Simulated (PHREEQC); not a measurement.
# Ultrapure water in contact with air or piping: an equilibrium model

A made-up water analysis in mg/kgw, 25 °C, pH 6.82, pe 0.7:

| constituent | mg/kgw |
|---|---|
| Na | 0.133 |
| K | 0.487 |
| Ca | 0.107 |
| Mg | 0.00602 |
| Cl | 0.288 |
| S(6) as SO4 | 0.309 |
| Alkalinity as HCO3 | 0.551 |
| Zn | 0.0013 |
| Mn(2) | 0.00018 |
| Si as SiO2 | 0.014 |
| Fe(2) | 0.0141 |

Valence states are taken as typed.

All values are PHREEQC results (ion-association model, phreeqc.dat), not measurements.

**Question.** Give the saturation index SI = log(IAP/K) of Zn(OH)2(e) (Zn(OH)2), Quartz (SiO2), SiO2(a) (SiO2), before anything precipitates. Which could form?

**Answer.** Zn(OH)2(e) -5.58; Quartz -2.65; SiO2(a) -3.92. All of them are undersaturated. (pH 6.82.)
